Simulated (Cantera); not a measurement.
Input (Python, Cantera) and output of one run.

```python
import numpy as np
import cantera as ct

gas_names = """
    C CCL CCL2 CCL3 CCL4 CH CHCL CHCL3 CH2 CH2CL2 CH3 CH3CL CH4 C2 C2CL2 C2CL4 C2CL6 C2H C2HCL
    C2H2,acetylene C2H2,vinylidene C2H3,vinyl C2H4 C2H5 C2H6 C3 C3H3,propargyl C3H4,allene C3H4,propyne
    C3H4,cyclo- C3H5,allyl C3H6,propylene C3H6,cyclo- C3H7,n-propyl C3H7,i-propyl C3H8 C4 C4H2
    C4H4,1,3-cyclo- C4H6,butadiene C4H6,2-butyne C4H6,cyclo- C4H8,1-butene C4H8,cis2-buten
    C4H8,tr2-butene C4H8,isobutene C4H8,cyclo- C4H9,n-butyl C4H9,i-butyl C4H9,s-butyl C4H9,t-butyl
    C4H10,isobutane C4H10,n-butane C5 C5H6,1,3cyclo- C5H8,cyclo- C5H10,1-pentene C5H10,cyclo-
    C5H11,pentyl C5H11,t-pentyl C5H12,n-pentane C5H12,i-pentane CH3C(CH3)2CH3 C6H2 C6H5,phenyl C6H6
    C6H10,cyclo- C6H12,1-hexene C6H12,cyclo- C6H13,n-hexyl C7H7,benzyl C7H8 C7H14,1-heptene
    C7H15,n-heptyl C7H16,n-heptane C8H8,styrene C8H10,ethylbenz C8H16,1-octene C8H17,n-octyl
    C8H18,isooctane C8H18,n-octane C9H19,n-nonyl C10H8,naphthale C10H21,n-decyl C12H9,o-bipheny
    C12H10,bipheny CL CL2 H HCL H2 Si SiC SiC2 SiC4H12 SiCL SiCL2 SiCL3 SiCL4 SiH SiHCL3 SiH2 SiH2CL2
    SiH3 SiH3CL SiH4 Si2 Si2C Si3
""".split()
cond_names = """
    C(gr) C6H6(L) C7H8(L) C8H18(L),n-octa Si(cr) Si(L) SiC(b)
""".split()


def load(file, names, dense=False):
    # The tables refer to 1 bar. Condensed volumes are neglected.
    table = {s.name: s for s in ct.Species.list_from_file(file)}
    out = []
    for n in names:
        d = dict(table[n].input_data)
        d["thermo"] = dict(d["thermo"], **{"reference-pressure": 1e5})
        if dense:
            d["equation-of-state"] = {"model": "constant-volume", "density": "1e6 g/cm^3"}
        out.append(ct.Species.from_dict(d))
    return out


gas = ct.Solution(thermo="ideal-gas", species=load("nasa_gas.yaml", gas_names))
cond = {s.name: ct.Solution(thermo="fixed-stoichiometry", species=[s], name=s.name)
        for s in load("nasa_condensed.yaml", cond_names, dense=True)}
atoms = {
    '(CH3)2SiCl2': {'C': 2, 'H': 6, 'Si': 1, 'CL': 2},
    'H2': {'H': 2},
}
top_T = {'C(gr)': 4500, 'SiC(b)': 3050}  # K; cautious upper limits of use, not melting points


def equilibrate(T, P, feed):
    n = {}
    for name, mol in feed.items():
        for a, k in atoms[name].items():
            n[a] = n.get(a, 0.0) + k * mol
    gas.TPX = T, P, n
    mass = sum(n.values()) * gas.mean_molecular_weight
    gas.equilibrate("TP")
    valid = [c for c in cond.values() if c.min_temp <= T <= top_T.get(c.name, c.max_temp)]
    mix = ct.Mixture([(gas, mass / gas.mean_molecular_weight)] + [(c, 0.0) for c in valid])
    mix.T, mix.P = T, P
    mix.equilibrate("TP", solver="vcs", rtol=1e-11, max_steps=5000)
    return mix


results = []
feed = {'(CH3)2SiCl2': 1, 'H2': 4}  # mol
P = 1700  # Pa
for T in [1973, 2023, 2073, 2123, 2173, 2223, 2273, 2323]:
    mix = equilibrate(T, P, feed)
    results.append((T, P, feed, dict(zip(mix.species_names, mix.species_moles))))
    x = sorted(zip(gas.X, gas.species_names), reverse=True)
    print(f"T = {T:g} K  P = {P:g} Pa  gas = {mix.phase_moles(0):.4g} mol")
    print("   x: " + "  ".join(f"{s} {v:.3e}" for v, s in x if v > 1e-05))
    print("   condensed (mol): " + ("  ".join(f"{mix.phase(i).name} {mix.phase_moles(i):.4g}"
          for i in range(1, mix.n_phases) if mix.phase_moles(i) > 1e-12) or "none"))
```

Result:

```
T = 1973 K  P = 1700 Pa  gas = 8.045 mol
   x: H2 7.506e-01  HCL 2.291e-01  H 8.966e-03  SiCL2 8.566e-03  CL 2.045e-03  C2H2,acetylene 4.808e-04  SiCL 1.075e-04  Si 9.197e-05  SiCL3 7.473e-05
   condensed (mol): C(gr) 1.063  SiC(b) 0.9287
T = 2023 K  P = 1700 Pa  gas = 8.064 mol
   x: H2 7.481e-01  HCL 2.258e-01  H 1.260e-02  SiCL2 9.480e-03  CL 2.824e-03  C2H2,acetylene 6.683e-04  Si 1.996e-04  SiCL 1.810e-04  SiCL3 6.845e-05  SiH 1.448e-05
   condensed (mol): C(gr) 1.069  SiC(b) 0.9196
T = 2073 K  P = 1700 Pa  gas = 8.091 mol
   x: H2 7.445e-01  HCL 2.221e-01  H 1.740e-02  SiCL2 1.039e-02  CL 3.833e-03  C2H2,acetylene 9.124e-04  Si 4.171e-04  SiCL 2.963e-04  SiCL3 6.255e-05  SiH 2.698e-05  SiC2 2.396e-05  Si2C 1.538e-05
   condensed (mol): C(gr) 1.076  SiC(b) 0.9089
T = 2123 K  P = 1700 Pa  gas = 8.126 mol
   x: H2 7.394e-01  HCL 2.178e-01  H 2.366e-02  SiCL2 1.127e-02  CL 5.115e-03  C2H2,acetylene 1.225e-03  Si 8.414e-04  SiCL 4.725e-04  SiC2 5.966e-05  SiCL3 5.696e-05  SiH 4.875e-05  Si2C 3.752e-05  SiH2 1.276e-05
   condensed (mol): C(gr) 1.083  SiC(b) 0.8956
T = 2173 K  P = 1700 Pa  gas = 8.175 mol
   x: H2 7.323e-01  HCL 2.128e-01  H 3.167e-02  SiCL2 1.211e-02  CL 6.717e-03  Si 1.643e-03  C2H2,acetylene 1.616e-03  SiCL 7.346e-04  SiC2 1.423e-04  Si2C 8.775e-05  SiH 8.555e-05  SiCL3 5.161e-05  SiH2 1.897e-05
   condensed (mol): C(gr) 1.093  SiC(b) 0.8777
T = 2223 K  P = 1700 Pa  gas = 8.243 mol
   x: H2 7.226e-01  HCL 2.070e-01  H 4.177e-02  SiCL2 1.286e-02  CL 8.683e-03  Si 3.111e-03  C2H2,acetylene 2.097e-03  SiCL 1.115e-03  SiC2 3.259e-04  Si2C 1.973e-04  SiH 1.460e-04  SiCL3 4.646e-05  SiH2 2.757e-05
   condensed (mol): C(gr) 1.107  SiC(b) 0.8513
T = 2273 K  P = 1700 Pa  gas = 8.337 mol
   x: H2 7.096e-01  HCL 2.001e-01  H 5.427e-02  SiCL2 1.349e-02  CL 1.105e-02  Si 5.725e-03  C2H2,acetylene 2.675e-03  SiCL 1.653e-03  SiC2 7.192e-04  Si2C 4.275e-04  SiH 2.425e-04  SiCL3 4.144e-05  SiH2 3.919e-05  Si2 1.401e-05
   condensed (mol): C(gr) 1.129  SiC(b) 0.8099
T = 2323 K  P = 1700 Pa  gas = 8.472 mol
   x: H2 6.919e-01  HCL 1.918e-01  H 6.948e-02  SiCL2 1.396e-02  CL 1.384e-02  Si 1.026e-02  C2H2,acetylene 3.350e-03  SiCL 2.395e-03  SiC2 1.532e-03  Si2C 8.949e-04  SiH 3.924e-04  SiH2 5.444e-05  SiCL3 3.650e-05  Si2 3.155e-05  C2H 1.610e-05
   condensed (mol): C(gr) 1.167  SiC(b) 0.7417
```

Equilibrium computed with Cantera from the NASA thermochemical tables; the gas is ideal and each condensed phase is pure. The feed counts by its element totals alone. The tables' values for SiCl, SiCl3 are old estimates; treat these amounts as uncertain. Gases not in the tables: Si2H6 and higher silanes.
